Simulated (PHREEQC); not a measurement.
PHREEQC input (Pitzer model, pitzer.dat):

```
SOLUTION 1
  temp 25
  units mol/kgw
  pH 7 charge
  S(6) 2.3
  C(4) 0.026
  Na 0.026
END
```

Output (species under 1e-12 mol/kgw left out):

```
Initial solution 1.

-----------------------------Solution composition------------------------------

	Elements           Molality       Moles

	C(4)              2.600e-02   2.600e-02
	Na                2.600e-02   2.600e-02
	S(6)              2.300e+00   2.300e+00

----------------------------Description of solution----------------------------

                                       pH  =  -0.782      Charge balance
                                       pe  =   4.000
    Specific Conductance (µS/cm,  25°C)  = 487749
                        Density (g/cm³)  =   1.12654
                               Volume (L)  =   1.08944
                        Activity of water  =   0.895
                 Ionic strength (mol/kgw)  =   3.433e+00
                       Mass of water (kg)  =   1.000e+00
                 Total alkalinity (eq/kg)  =  -4.574e+00
                       Total CO2 (mol/kg)  =   2.600e-02
                       Temperature (°C)  =  25.00
                  Electrical balance (eq)  =   1.115e-13
 Percent error, 100*(Cat-|An|)/(Cat+|An|)  =   0.00
                               Iterations  =  27
                         Gamma iterations  =   6
                      Osmotic coefficient  =   1.18036
                         Density of water  =   0.99704
                                  Total H  = 1.155864e+02
                                  Total O  = 6.475822e+01

----------------------------Distribution of species----------------------------

                                                    MacInnes  MacInnes
                                MacInnes       Log       Log       Log    mole V
   Species          Molality    Activity  Molality  Activity     Gamma  cm³/mol

   H+              2.840e+00   6.059e+00     0.453     0.782     0.329      0.00
   H2O             5.551e+01   8.955e-01     1.744    -0.048     0.000     18.07
C(4)          2.600e-02
   CO2             2.600e-02   2.811e-02    -1.585    -1.551     0.034     34.43
   HCO3-           1.214e-08   1.892e-09    -7.916    -8.723    -0.807     32.14
Na            2.600e-02
   Na+             2.600e-02   3.703e-02    -1.585    -1.431     0.154      0.61
S(6)          2.300e+00
   HSO4-           1.734e+00   1.301e+00     0.239     0.114    -0.125     41.70
   SO4-2           5.663e-01   2.253e-03    -0.247    -2.647    -2.400     23.43

------------------------------Saturation indices-------------------------------

  Phase               SI** log IAP   log K(298 K,   1 atm)

  Burkeite        -32.96    -33.73   -0.77  Na6CO3(SO4)2
  CO2(g)           -0.08     -1.55   -1.47  CO2
  H2O(g)           -1.55     -0.05    1.50  H2O
  Mirabilite       -4.75     -5.99   -1.24  Na2SO4:10H2O
  Nahcolite        -9.75    -20.49  -10.74  NaHCO3
  Natron          -22.36    -23.19   -0.82  Na2CO3:10H2O
  Thenardite       -5.21     -5.51   -0.30  Na2SO4
  Trona           -31.91    -43.30  -11.38  Na3H(CO3)2:2H2O

**For a gas, SI = log10(fugacity). Fugacity = pressure * phi / 1 atm.
  For ideal gases, phi = 1.
```

Precipitation was switched off in this run. In brines, pH and single-ion activities rest on the MacInnes convention. Rows of some solids may be left out of the saturation table. The pe isn't typed and stays at its default of 4, so the indices of metals, sulfur and redox gases mean little.
